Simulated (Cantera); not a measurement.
An isothermal, constant-pressure homogeneous reactor starts with C2H4 : O2 : N2 = 0.016 : 0.028 : 1 (molar parts), equivalence ratio 1.7, at 1075 K and 0.987 atm. Integrator tolerance rtol = 1e-08.

Cantera simulation using GRI-Mech 3.0 (53 species, 325 reactions); the numbers are that mechanism's predictions, not measurements. GRI-Mech 3.0 was tuned for natural gas; its chemistry of ethylene as a main component is partial and can be far from experiment. The temperature is held fixed by assumption; the heat of reaction is taken as removed at once.

What does this change do: temperature 1075 to 1475 K?


```json
[
 {"quantity": "x(C2H4) at 80.0 s", "before": "0.000109 (gas-phase equilibrium <1e-12)", "after": "9.10e-8 (gas-phase equilibrium <1e-12)"},
 {"quantity": "x(O2) at 80.0 s", "before": "2.98e-6 (gas-phase equilibrium <1e-12)", "after": "1.56e-12 (gas-phase equilibrium 1.56e-12)"},
 {"quantity": "x(CH3) at 80.0 s", "before": "1.52e-8 (gas-phase equilibrium <1e-12)", "after": "1.37e-7 (gas-phase equilibrium <1e-12)"},
 {"quantity": "x(H2O2) at 80.0 s", "before": "<1e-12 (gas-phase equilibrium <1e-12)", "after": "<1e-12 (gas-phase equilibrium <1e-12)"},
 {"quantity": "x(HCO) at 80.0 s", "before": "2.31e-12 (gas-phase equilibrium <1e-12)", "after": "6.26e-11 (gas-phase equilibrium 6.39e-11)"},
 {"quantity": "x(NO2) at 80.0 s", "before": "<1e-12 (gas-phase equilibrium <1e-12)", "after": "<1e-12 (gas-phase equilibrium <1e-12)"},
 {"quantity": "x(H2O) at 80.0 s", "before": "0.0195 (gas-phase equilibrium 0.0110)", "after": "0.0145 (gas-phase equilibrium 0.0144)"}
]
```
